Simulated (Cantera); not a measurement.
A closed system holds: 1 mol CHF3, 1.3 mol HCl, held at 2825 °C and 1.00 Torr.

Equilibrium computed with Cantera from the NASA thermochemical tables; the gas is ideal and each condensed phase is pure. Candidate condensed phases: C, C6H6, C7H8, C8H18; 118 gas species. The numbers say what is thermodynamically allowed, not how fast it happens.

Base state: F 0.289, Cl 0.222, HF 0.211, H 0.180, C 0.0351, C3 0.0337, CF 0.0153, C2 0.00934 (mole fractions); condensed: gas only.

Q: What changes in the equilibrium state with this change: temperature from 2825 °C to 1802 °C?

A: 
```json
[
 {"species": "HF", "before": "0.211", "after": "0.560"},
 {"species": "Cl", "before": "0.222", "after": "0.315"},
 {"species": "F", "before": "0.289", "after": "0.0820"},
 {"species": "H", "before": "0.180", "after": "2.00e-5"},
 {"species": "C", "before": "0.0351", "after": "1.08e-7"},
 {"species": "C3", "before": "0.0337", "after": "1.23e-7"},
 {"species": "CF2", "before": "0.000158", "after": "0.0359"},
 {"species": "CF", "before": "0.0153", "after": "0.000544"},
 {"species": "CF4", "before": "<1e-9", "after": "0.00419"},
 {"species": "C2", "before": "0.00934", "after": "1.05e-8"},
 {"species": "C2H", "before": "0.000407", "after": "<1e-9"},
 {"species": "C5", "before": "0.000115", "after": "<1e-9"},
 {"species": "CF3", "before": "5.74e-9", "after": "0.000407"},
 {"species": "C(graphite), mol", "before": "0", "after": "0.832"}
]
```
Gases not in the tables: C2F6 and larger saturated fluorocarbons.

Q: What changes in the equilibrium state with this change: HCl from 1.3 to 0.13 mol?

A: 
```tsv
species	before	after
F	0.289	0.538
HF	0.211	0.198
H	0.180	0.0909
Cl	0.222	0.0333
CF	0.0153	0.0328
C3	0.0337	0.0519
C2	0.00934	0.0125
C	0.0351	0.0406
HCl	0.00176	0.000133
CF2	0.000158	0.000631
H2	0.000969	0.000246
C2H2 (acetylene)	1.11e-5	3.77e-6
```
